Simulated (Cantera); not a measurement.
A perfectly stirred reactor is fed with 1.86 % C2H4, 0.303 % O2, 97.8 % N2, equivalence ratio 18, at 0.582 atm; it is held at 1300 K, and followed from long to short residence time.

Cantera simulation using GRI-Mech 3.0 (53 species, 325 reactions); the numbers are that mechanism's predictions, not measurements. GRI-Mech 3.0 was tuned for natural gas; its chemistry of ethylene as a main component is partial and can be far from experiment. GRI-Mech 3.0 stops at C3 and has no aromatics, soot or wall deposition, so with more carbon than oxygen in the feed, carbon stays in small species such as C2H2 where larger ones or solid carbon would form.

x: mole fraction; the columns are a selection and need not sum to one.

```tsv
τ (s)	x C2H4	x O2	x C2H2	x NO	x H2O	x H	x H2O2
12	0.000673	4.86e-5	0.0147	3.21e-10	0.00142	1.31e-6	8.48e-11
3.8	0.000904	8.57e-5	0.0145	6.67e-10	0.00143	2.18e-6	1.86e-10
1.2	0.00133	0.000147	0.0141	1.31e-9	0.00138	3.58e-6	3.86e-10
0.37	___	___	0.0134	___	0.00128	___	7.83e-10
0.12	0.00360	0.000378	0.0120	4.20e-9	0.00114	8.60e-6	1.51e-9
0.036	___	___	___	___	___	___	___
0.011	0.00945	0.000865	0.00668	1.17e-8	0.000810	1.77e-5	6.18e-9
0.0036	0.0125	0.00127	0.00405	1.62e-8	0.000634	2.42e-5	1.34e-8
0.0011	0.0151	0.00185	0.00206	1.54e-8	0.000405	3.33e-5	3.13e-8
```

### Question
Some entries are withheld; supply them.

### Answer

- 0.37, x C2H4: 0.00216
- 0.37, x O2: 0.000244
- 0.37, x NO: 2.46e-9
- 0.37, x H: 5.74e-6
- 0.036, x C2H4: 0.00613
- 0.036, x O2: 0.000578
- 0.036, x C2H2: 0.00966
- 0.036, x NO: 7.12e-9
- 0.036, x H2O: 0.000975
- 0.036, x H: 1.26e-5
- 0.036, x H2O2: 3.02e-9
